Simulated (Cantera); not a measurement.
## Stirred combustor or abatement burner

A perfectly stirred reactor is fed with 6.18 % C2H6, 19.7 % O2, 74.2 % N2, equivalence ratio 1.1, at 13.8 atm; it is adiabatic with a 575 K inlet, and is followed from long to short residence time, starting on the burning branch (τ in s: 0.35, 0.14, 0.056, 0.022, 0.0089, 0.0035, 0.0014, 0.00056, 0.00022, 8.9e-05, 3.5e-05, 1.4e-05, 5.6e-06).

Cantera simulation using GRI-Mech 3.0 (53 species, 325 reactions); the numbers are that mechanism's predictions, not measurements. The pressure lies above the range GRI-Mech 3.0 was tuned for (to about 10 atm).

```json
[
 {"τ (s)": "0.35", "T (K)": "2455", "x C2H6": "5.93e-9", "x O2": "0.000495", "x NO2": "1.62e-7", "x HO2": "3.39e-7", "x NO": "0.000963", "x HCO": "3.62e-8", "x CH2CO": "3.08e-9"},
 {"τ (s)": "0.14", "T (K)": "2455", "x C2H6": "1.48e-8", "x O2": "0.000507", "x NO2": "1.63e-7", "x HO2": "3.47e-7", "x NO": "0.000955", "x HCO": "3.75e-8", "x CH2CO": "7.70e-9"},
 {"τ (s)": "0.056", "T (K)": "2454", "x C2H6": "3.69e-8", "x O2": "0.000537", "x NO2": "1.64e-7", "x HO2": "3.67e-7", "x NO": "0.000938", "x HCO": "4.07e-8", "x CH2CO": "1.92e-8"},
 {"τ (s)": "0.022", "T (K)": "2453", "x C2H6": "9.30e-8", "x O2": "0.000609", "x NO2": "1.66e-7", "x HO2": "4.18e-7", "x NO": "0.000903", "x HCO": "4.89e-8", "x CH2CO": "4.86e-8"},
 {"τ (s)": "0.0089", "T (K)": "2450", "x C2H6": "2.26e-7", "x O2": "0.000765", "x NO2": "1.73e-7", "x HO2": "5.32e-7", "x NO": "0.000851", "x HCO": "6.77e-8", "x CH2CO": "1.19e-7"},
 {"τ (s)": "0.0035", "T (K)": "2443", "x C2H6": "5.57e-7", "x O2": "0.00109", "x NO2": "1.91e-7", "x HO2": "7.94e-7", "x NO": "0.000789", "x HCO": "1.13e-7", "x CH2CO": "2.94e-7"},
 {"τ (s)": "0.0014", "T (K)": "2431", "x C2H6": "1.33e-6", "x O2": "0.00168", "x NO2": "2.21e-7", "x HO2": "1.34e-6", "x NO": "0.000728", "x HCO": "2.16e-7", "x CH2CO": "7.05e-7"},
 {"τ (s)": "0.00056", "T (K)": "2411", "x C2H6": "3.13e-6", "x O2": "0.00267", "x NO2": "2.58e-7", "x HO2": "2.41e-6", "x NO": "0.000662", "x HCO": "4.48e-7", "x CH2CO": "1.65e-6"},
 {"τ (s)": "0.00022", "T (K)": "2381", "x C2H6": "7.41e-6", "x O2": "0.00424", "x NO2": "2.87e-7", "x HO2": "4.49e-6", "x NO": "0.000577", "x HCO": "1.00e-6", "x CH2CO": "3.87e-6"},
 {"τ (s)": "8.9e-5", "T (K)": "2341", "x C2H6": "1.71e-5", "x O2": "0.00651", "x NO2": "2.89e-7", "x HO2": "8.17e-6", "x NO": "0.000475", "x HCO": "2.26e-6", "x CH2CO": "8.83e-6"},
 {"τ (s)": "3.5e-5", "T (K)": "2284", "x C2H6": "4.19e-5", "x O2": "0.0101", "x NO2": "2.53e-7", "x HO2": "1.54e-5", "x NO": "0.000350", "x HCO": "5.43e-6", "x CH2CO": "2.14e-5"},
 {"τ (s)": "1.4e-5", "T (K)": "2199", "x C2H6": "0.000119", "x O2": "0.0166", "x NO2": "1.75e-7", "x HO2": "3.23e-5", "x NO": "0.000205", "x HCO": "1.33e-5", "x CH2CO": "6.07e-5"},
 {"τ (s)": "5.6e-6", "T (K)": "575", "x C2H6": "0.0618", "x O2": "0.197", "x NO2": "<1e-12", "x HO2": "<1e-12", "x NO": "<1e-12", "x HCO": "<1e-12", "x CH2CO": "<1e-12"}
]
```
x: mole fraction; the columns are a selection and need not sum to one.
